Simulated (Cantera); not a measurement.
Cantera with NASA thermochemical tables; ideal gases at 1 bar, condensed phases pure. Values are per mole of reaction as written; species without (g) are pure solids or liquids, kept so even where they would boil at 1 bar. NbO: taken at fixed stoichiometry.

Question: Between 1898 and 2698 K, where is each reaction favourable under standard conditions?
- NO₂(g) + 5 NbO + 3 OH(g) = NH₃(g) + 5 NbO₂(g)

Answer: 
- NO₂(g) + 5 NbO + 3 OH(g) = NH₃(g) + 5 NbO₂(g): ΔG° is 18 kJ at 1898 K and -192 kJ at 2698 K; it changes sign between 1898 and 1998 K. ΔH° is 261 kJ and ΔS° 168 J/K at 2698 K.
